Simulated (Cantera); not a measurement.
A perfectly stirred reactor is fed with 1.96 % C2H6, 0.244 % O2, 97.8 % N2, at 18.8 atm; it is held at 1575 K, and followed from long to short residence time.

Computed with Cantera and GRI-Mech 3.0 (53 species, 325 reactions). GRI-Mech 3.0 stops at C3 and has no aromatics, soot or wall deposition, so with more carbon than oxygen in the feed, carbon stays in small species such as C2H2 where larger ones or solid carbon would form. The pressure lies above the range GRI-Mech 3.0 was tuned for (to about 10 atm).

Q: Predict: x(C2H6) at τ = 11.0 s; x(O2) at τ = 11.0 s; x(CH2O) at τ = 11.0 s; x(C2H4) at τ = 11.0 s; x(CH2CO) at τ = 11.0 s; x(C2H6) at τ = 98.0 ms; x(O2) at τ = 98.0 ms; x(CH2O) at τ = 98.0 ms; x(C2H4) at τ = 98.0 ms; x(CH2CO) at τ = 98.0 ms.

A: 
```json
{
  "x(C2H6) at τ = 11.0 s": "3.66e-6",
  "x(O2) at τ = 11.0 s": "4.76e-7",
  "x(CH2O) at τ = 11.0 s": "6.71e-9",
  "x(C2H4) at τ = 11.0 s": "0.00108",
  "x(CH2CO) at τ = 11.0 s": "1.01e-7",
  "x(C2H6) at τ = 98.0 ms": "4.03e-5",
  "x(O2) at τ = 98.0 ms": "4.42e-5",
  "x(CH2O) at τ = 98.0 ms": "5.79e-7",
  "x(C2H4) at τ = 98.0 ms": "0.000899",
  "x(CH2CO) at τ = 98.0 ms": "4.09e-6"
}
```
